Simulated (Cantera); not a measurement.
A Cantera script and its output.

```python
import numpy as np
import cantera as ct

gas = ct.Solution("gri30.yaml")
gas.TPX = 1600, 100000, {'C2H4': 0.0085, 'O2': 0.0035, 'N2': 1}
reactor = ct.IdealGasConstPressureReactor(gas, energy="off", clone=False)
net = ct.ReactorNet([reactor])
net.rtol, net.atol = 1e-08, 1e-18
show = ['C2H4', 'O2', 'O', 'CO2', 'C2H6']
times = np.geomspace(7e-05, 100, 13)

steps = ct.SolutionArray(gas, extra=["t"])
rows = []
print(f"{'t/s':>10s}{'T/K':>9s}{'P/Pa':>11s}" + "".join(f"{s:>11s}" for s in show))
for t in times:
    while net.time < t:
        t_next = net.step()
        steps.append(gas.state, t=t_next)
    rows.append([np.interp(t, steps.t, y) for y in (steps.T, steps.P, *steps(*show).X.T)])
    print(f"{t:10.3e}{rows[-1][0]:9.1f}{rows[-1][1]:11.4g}" + "".join(f"{x:11.3e}" for x in rows[-1][2:]))
rate = np.gradient(steps.T, steps.t)
print("integrator steps:", len(steps.t))
if steps.T.max() > steps.T[0] + 200:
    print(f"time of steepest temperature rise: {steps.t[rate.argmax()]:.4e} s")
gas.TPX = 1600, 100000, {'C2H4': 0.0085, 'O2': 0.0035, 'N2': 1}
gas.equilibrate("TP")
print(f"equilibrium (TP): T = {gas.T:.1f} K  " + "  ".join(f"{s} {gas[s].X[0]:.3e}" for s in show))
```

Result:

```
       t/s      T/K       P/Pa       C2H4         O2          O        CO2       C2H6
 7.000e-05   1600.0      1e+05  8.367e-03  3.458e-03  2.299e-08  1.034e-09  8.167e-12
 2.280e-04   1600.0      1e+05  7.278e-03  3.252e-03  4.281e-06  3.884e-06  8.089e-07
 7.429e-04   1600.0      1e+05  4.238e-04  7.132e-04  6.460e-07  1.877e-04  5.324e-06
 2.420e-03   1600.0      1e+05  3.539e-05  1.847e-04  4.416e-08  2.303e-04  2.359e-06
 7.884e-03   1600.0      1e+05  1.223e-05  5.632e-05  4.710e-09  2.437e-04  7.011e-07
 2.568e-02   1600.0      1e+05  7.021e-06  1.321e-05  4.948e-10  2.543e-04  1.983e-07
 8.367e-02   1600.0      1e+05  6.021e-06  1.022e-06  2.985e-11  2.692e-04  1.023e-07
 2.726e-01   1600.0      1e+05  5.958e-06  7.441e-10  3.468e-12  2.979e-04  8.964e-08
 8.879e-01   1600.0      1e+05  5.955e-06  3.297e-13  3.098e-12  3.239e-04  7.506e-08
 2.893e+00   1600.0      1e+05  5.975e-06  1.869e-13  2.392e-12  2.774e-04  5.276e-08
 9.423e+00   1600.0      1e+05  6.046e-06  4.455e-14  1.218e-12  1.536e-04  2.483e-08
 3.070e+01   1600.0      1e+05  6.149e-06  1.255e-15  2.107e-13  2.851e-05  4.748e-09
 1.000e+02   1600.0      1e+05  6.239e-06  6.884e-20  1.618e-15  2.081e-07  3.819e-10
integrator steps: 2031
equilibrium (TP): T = 1600.0 K  C2H4 3.870e-07  O2 1.669e-24  O 1.885e-17  CO2 4.403e-10  C2H6 1.915e-11
```

Computed with Cantera and GRI-Mech 3.0 (53 species, 325 reactions). GRI-Mech 3.0 was tuned for natural gas; its chemistry of ethylene as a main component is partial and can be far from experiment. GRI-Mech 3.0 stops at C3 and has no aromatics, soot or wall deposition, so with more carbon than oxygen in the feed, carbon stays in small species such as C2H2 where larger ones or solid carbon would form.
